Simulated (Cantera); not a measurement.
An isothermal, constant-pressure homogeneous reactor starts with 1.76 % C2H6, 0.216 % O2, 98.0 % N2, equivalence ratio 29, at 1025 K and 210000 Pa.

Computed with Cantera and GRI-Mech 3.0 (53 species, 325 reactions). GRI-Mech 3.0 stops at C3 and has no aromatics, soot or wall deposition, so with more carbon than oxygen in the feed, carbon stays in small species such as C2H2 where larger ones or solid carbon would form.

### Question
Predict: x(C2H6) at 70.0 s; x(CH4) at 70.0 s; x(C2H2) at 70.0 s; x(CH2CO) at 70.0 s.

### Answer
```
Quantity                                              Result
------------------  ----------------------------------------
x(C2H6) at 70.0 s   0.000695 (gas-phase equilibrium 2.19e-5)
x(CH4) at 70.0 s      0.00259 (gas-phase equilibrium 0.0208)
x(C2H2) at 70.0 s   0.00146 (gas-phase equilibrium 0.000510)
x(CH2CO) at 70.0 s   5.56e-9 (gas-phase equilibrium 1.51e-9)
```
